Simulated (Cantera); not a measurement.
Input: 1 mol SiH4, a varied amount of C3H8, 10 mol H2, held at 31.0 mbar.

These are equilibrium values from Cantera (NASA tables, ideal gas, pure condensed phases), not measurements of a reactor. Candidate condensed phases: C, C6H6, C7H8, C8H18, Si, SiC; 87 gas species. Mutual solubility and eutectic melting of coexisting phases are not modelled. Equilibrium is a limit: real reactors are often held back by kinetics, nucleation or transport.

Stable condensed phases, one row left out:

```
T in K \ n(C3H8) in mol
         0.0041  0.006 0.0087  0.013  0.019  0.028   0.04  0.059  0.087   0.13   0.19   0.28    0.4
   2600       A      A      A      A      A      A      A      A      A      A      A      A      B
   2300       C      C      C      D      D      D      D      D      D      D      E      E      F
   2150       D      D      D      D      D      D      D      D      D      D      D      D      F
   2000       D      D      D      D      D      D      D      D      D      D      D      D      F
   1850       D      D      D      D      D      D      D      D      D      D      D      D      F
   1700       D      D      D      D      D      D      D      D      D      D      D      D      F
   1550       D      D      D      D      D      D      D      D      D      D      D      D      F
   1400       D      D      D      D      D      D      D      D      D      D      D      D      F
   1250       D      D      D      D      D      D      D      D      D      D      D      D      F
   1100       D      D      D      D      D      D      D      D      D      D      D      D      F
    950       D      D      D      D      D      D      D      D      D      D      D      D      F
```

A: gas only; B: C; C: Si; D: Si + SiC; E: SiC; F: C + SiC.

Task: Give the row for 2450 K.

Result: 0.0041: gas only; 0.006: gas only; 0.0087: gas only; 0.013: gas only; 0.019: gas only; 0.028: gas only; 0.04: gas only; 0.059: gas only; 0.087: SiC; 0.13: SiC; 0.19: SiC; 0.28: SiC; 0.4: C + SiC.
